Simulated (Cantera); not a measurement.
Cantera run:

```python
import numpy as np
import cantera as ct

gas_names = [...]  # 151 gases of nasa_gas.yaml made of C, H, N, O, Si
cond_names = """
    C(gr) C6H6(L) C7H8(L) C8H18(L),n-octa H2O(s) H2O(L) Si(cr) Si(L) SiC(b) SiO2(Lqz) SiO2(hqz) SiO2(L)
    Si2N2O(s) Si3N4(a)
""".split()


# ... load() reads the species with a 1 bar reference pressure and builds the phases ...
atoms = {
    'Si3N4': {'Si': 3, 'N': 4},
    'CO2': {'C': 1, 'O': 2},
    'H2': {'H': 2},
    'O2': {'O': 2},
}
top_T = {'C(gr)': 4500, 'SiC(b)': 3050, 'Si2N2O(s)': 2100, 'Si3N4(a)': 2400}  # K; cautious upper limits of use, not melting points


# ... equilibrate(T, P, feed) seeds the gas with the atoms and calls Mixture.equilibrate('TP', solver="vcs", rtol=1e-11, max_steps=5000) ...
results = []
P = 13332.2  # Pa
for T in [948, 998, 1048, 1098, 1148, 1198, 1248, 1298, 1348, 1398, 1448, 1498, 1548]:
    for m in [0.014, 0.021, 0.033, 0.05, 0.077, 0.12, 0.18, 0.28, 0.42, 0.65, 1, 1.5]:
        feed = {'Si3N4': 1, 'CO2': 0.5, 'H2': 220, 'O2': m}  # mol
        mix = equilibrate(T, P, feed)
        results.append((T, P, feed, dict(zip(mix.species_names, mix.species_moles))))

for T, P, feed, n in results:
    print(f"{T:7g} {feed['O2']:10.4g}  " + (" + ".join(c for c in cond_names if n.get(c, 0) > 1e-12) or "gas only"))
```

Result:

```
    948      0.014  Si2N2O(s) + Si3N4(a)
    948      0.021  Si2N2O(s) + Si3N4(a)
    948      0.033  Si2N2O(s) + Si3N4(a)
    948       0.05  Si2N2O(s) + Si3N4(a)
    948      0.077  Si2N2O(s) + Si3N4(a)
    948       0.12  Si2N2O(s) + Si3N4(a)
    948       0.18  Si2N2O(s) + Si3N4(a)
    948       0.28  SiO2(hqz) + Si2N2O(s)
    948       0.42  SiO2(hqz) + Si2N2O(s)
    948       0.65  SiO2(hqz) + Si2N2O(s)
    948          1  SiO2(hqz) + Si2N2O(s)
    948        1.5  SiO2(hqz) + Si2N2O(s)
    998      0.014  Si2N2O(s) + Si3N4(a)
    998      0.021  Si2N2O(s) + Si3N4(a)
    998      0.033  Si2N2O(s) + Si3N4(a)
    998       0.05  Si2N2O(s) + Si3N4(a)
    998      0.077  Si2N2O(s) + Si3N4(a)
    998       0.12  Si2N2O(s) + Si3N4(a)
    998       0.18  Si2N2O(s) + Si3N4(a)
    998       0.28  SiO2(hqz) + Si2N2O(s)
    998       0.42  SiO2(hqz) + Si2N2O(s)
    998       0.65  SiO2(hqz) + Si2N2O(s)
    998          1  SiO2(hqz) + Si2N2O(s)
    998        1.5  SiO2(hqz) + Si2N2O(s)
   1048      0.014  Si2N2O(s) + Si3N4(a)
   1048      0.021  Si2N2O(s) + Si3N4(a)
   1048      0.033  Si2N2O(s) + Si3N4(a)
   1048       0.05  Si2N2O(s) + Si3N4(a)
   1048      0.077  Si2N2O(s) + Si3N4(a)
   1048       0.12  Si2N2O(s) + Si3N4(a)
   1048       0.18  Si2N2O(s) + Si3N4(a)
   1048       0.28  SiO2(hqz) + Si2N2O(s)
   1048       0.42  SiO2(hqz) + Si2N2O(s)
   1048       0.65  SiO2(hqz) + Si2N2O(s)
   1048          1  SiO2(hqz) + Si2N2O(s)
   1048        1.5  SiO2(hqz) + Si2N2O(s)
   1098      0.014  Si2N2O(s) + Si3N4(a)
   1098      0.021  Si2N2O(s) + Si3N4(a)
   1098      0.033  Si2N2O(s) + Si3N4(a)
   1098       0.05  Si2N2O(s) + Si3N4(a)
   1098      0.077  Si2N2O(s) + Si3N4(a)
   1098       0.12  Si2N2O(s) + Si3N4(a)
   1098       0.18  Si2N2O(s) + Si3N4(a)
   1098       0.28  Si2N2O(s)
   1098       0.42  SiO2(hqz) + Si2N2O(s)
   1098       0.65  SiO2(hqz) + Si2N2O(s)
   1098          1  SiO2(hqz) + Si2N2O(s)
   1098        1.5  SiO2(hqz) + Si2N2O(s)
   1148      0.014  Si2N2O(s) + Si3N4(a)
   1148      0.021  Si2N2O(s) + Si3N4(a)
   1148      0.033  Si2N2O(s) + Si3N4(a)
   1148       0.05  Si2N2O(s) + Si3N4(a)
   1148      0.077  Si2N2O(s) + Si3N4(a)
   1148       0.12  Si2N2O(s) + Si3N4(a)
   1148       0.18  Si2N2O(s) + Si3N4(a)
   1148       0.28  Si2N2O(s)
   1148       0.42  SiO2(hqz) + Si2N2O(s)
   1148       0.65  SiO2(hqz) + Si2N2O(s)
   1148          1  SiO2(hqz) + Si2N2O(s)
   1148        1.5  SiO2(hqz) + Si2N2O(s)
   1198      0.014  SiC(b) + Si2N2O(s) + Si3N4(a)
   1198      0.021  SiC(b) + Si2N2O(s) + Si3N4(a)
   1198      0.033  SiC(b) + Si2N2O(s) + Si3N4(a)
   1198       0.05  SiC(b) + Si2N2O(s) + Si3N4(a)
   1198      0.077  SiC(b) + Si2N2O(s) + Si3N4(a)
   1198       0.12  SiC(b) + Si2N2O(s) + Si3N4(a)
   1198       0.18  SiC(b) + Si2N2O(s) + Si3N4(a)
   1198       0.28  Si2N2O(s)
   1198       0.42  Si2N2O(s)
   1198       0.65  SiO2(hqz) + Si2N2O(s)
   1198          1  SiO2(hqz) + Si2N2O(s)
   1198        1.5  SiO2(hqz) + Si2N2O(s)
   1248      0.014  SiC(b) + Si2N2O(s) + Si3N4(a)
   1248      0.021  SiC(b) + Si2N2O(s) + Si3N4(a)
   1248      0.033  SiC(b) + Si2N2O(s) + Si3N4(a)
   1248       0.05  SiC(b) + Si2N2O(s) + Si3N4(a)
   1248      0.077  SiC(b) + Si2N2O(s) + Si3N4(a)
   1248       0.12  SiC(b) + Si2N2O(s) + Si3N4(a)
   1248       0.18  SiC(b) + Si2N2O(s)
   1248       0.28  C(gr) + Si2N2O(s)
   1248       0.42  Si2N2O(s)
   1248       0.65  SiO2(hqz) + Si2N2O(s)
   1248          1  SiO2(hqz) + Si2N2O(s)
   1248        1.5  SiO2(hqz) + Si2N2O(s)
   1298      0.014  SiC(b) + Si2N2O(s) + Si3N4(a)
   1298      0.021  SiC(b) + Si2N2O(s) + Si3N4(a)
   1298      0.033  SiC(b) + Si2N2O(s) + Si3N4(a)
   1298       0.05  SiC(b) + Si2N2O(s) + Si3N4(a)
   1298      0.077  SiC(b) + Si2N2O(s) + Si3N4(a)
   1298       0.12  SiC(b) + Si2N2O(s) + Si3N4(a)
   1298       0.18  SiC(b) + Si2N2O(s)
   1298       0.28  C(gr) + Si2N2O(s)
   1298       0.42  Si2N2O(s)
   1298       0.65  SiO2(hqz) + Si2N2O(s)
   1298          1  SiO2(hqz) + Si2N2O(s)
   1298        1.5  SiO2(hqz) + Si2N2O(s)
   1348      0.014  SiC(b) + Si2N2O(s) + Si3N4(a)
   1348      0.021  SiC(b) + Si2N2O(s) + Si3N4(a)
   1348      0.033  SiC(b) + Si2N2O(s) + Si3N4(a)
   1348       0.05  SiC(b) + Si2N2O(s) + Si3N4(a)
   1348      0.077  SiC(b) + Si2N2O(s) + Si3N4(a)
   1348       0.12  SiC(b) + Si2N2O(s) + Si3N4(a)
   1348       0.18  SiC(b) + Si2N2O(s)
   1348       0.28  C(gr) + Si2N2O(s)
   1348       0.42  Si2N2O(s)
   1348       0.65  SiO2(hqz) + Si2N2O(s)
   1348          1  SiO2(hqz) + Si2N2O(s)
   1348        1.5  SiO2(hqz) + Si2N2O(s)
   1398      0.014  SiC(b) + Si2N2O(s) + Si3N4(a)
   1398      0.021  SiC(b) + Si2N2O(s) + Si3N4(a)
   1398      0.033  SiC(b) + Si2N2O(s) + Si3N4(a)
   1398       0.05  SiC(b) + Si2N2O(s) + Si3N4(a)
   1398      0.077  SiC(b) + Si2N2O(s) + Si3N4(a)
   1398       0.12  SiC(b) + Si2N2O(s) + Si3N4(a)
   1398       0.18  SiC(b) + Si2N2O(s)
   1398       0.28  SiC(b) + Si2N2O(s)
   1398       0.42  C(gr) + Si2N2O(s)
   1398       0.65  SiO2(hqz) + Si2N2O(s)
   1398          1  SiO2(hqz) + Si2N2O(s)
   1398        1.5  SiO2(hqz) + Si2N2O(s)
   1448      0.014  SiC(b) + Si2N2O(s) + Si3N4(a)
   1448      0.021  SiC(b) + Si2N2O(s) + Si3N4(a)
   1448      0.033  SiC(b) + Si2N2O(s) + Si3N4(a)
   1448       0.05  SiC(b) + Si2N2O(s) + Si3N4(a)
   1448      0.077  SiC(b) + Si2N2O(s) + Si3N4(a)
   1448       0.12  SiC(b) + Si2N2O(s) + Si3N4(a)
   1448       0.18  SiC(b) + Si2N2O(s)
   1448       0.28  SiC(b) + Si2N2O(s)
   1448       0.42  SiC(b) + Si2N2O(s)
   1448       0.65  SiO2(hqz) + Si2N2O(s)
   1448          1  SiO2(hqz) + Si2N2O(s)
   1448        1.5  SiO2(hqz) + Si2N2O(s)
   1498      0.014  SiC(b) + Si2N2O(s) + Si3N4(a)
   1498      0.021  SiC(b) + Si2N2O(s) + Si3N4(a)
   1498      0.033  SiC(b) + Si2N2O(s) + Si3N4(a)
   1498       0.05  SiC(b) + Si2N2O(s) + Si3N4(a)
   1498      0.077  SiC(b) + Si2N2O(s) + Si3N4(a)
   1498       0.12  SiC(b) + Si2N2O(s) + Si3N4(a)
   1498       0.18  SiC(b) + Si2N2O(s)
   1498       0.28  SiC(b) + Si2N2O(s)
   1498       0.42  SiC(b) + Si2N2O(s)
   1498       0.65  SiO2(hqz) + Si2N2O(s)
   1498          1  SiO2(hqz) + Si2N2O(s)
   1498        1.5  SiO2(hqz) + Si2N2O(s)
   1548      0.014  SiC(b) + Si2N2O(s) + Si3N4(a)
   1548      0.021  SiC(b) + Si2N2O(s) + Si3N4(a)
   1548      0.033  SiC(b) + Si2N2O(s) + Si3N4(a)
   1548       0.05  SiC(b) + Si2N2O(s) + Si3N4(a)
   1548      0.077  SiC(b) + Si2N2O(s) + Si3N4(a)
   1548       0.12  SiC(b) + Si2N2O(s) + Si3N4(a)
   1548       0.18  SiC(b) + Si2N2O(s)
   1548       0.28  SiC(b) + Si2N2O(s)
   1548       0.42  SiC(b) + Si2N2O(s)
   1548       0.65  SiO2(hqz) + Si2N2O(s)
   1548          1  SiO2(hqz) + Si2N2O(s)
   1548        1.5  SiO2(hqz) + Si2N2O(s)
```

Method: chemical equilibrium by Gibbs-energy minimisation in Cantera with the NASA 1993 tables (ideal gas, pure condensed phases). Mutual solubility and eutectic melting of coexisting phases are not modelled. The tables hold silica as quartz up to 1696 K and as liquid above; real silica turns to tridymite and cristobalite and melts near 1996 K.
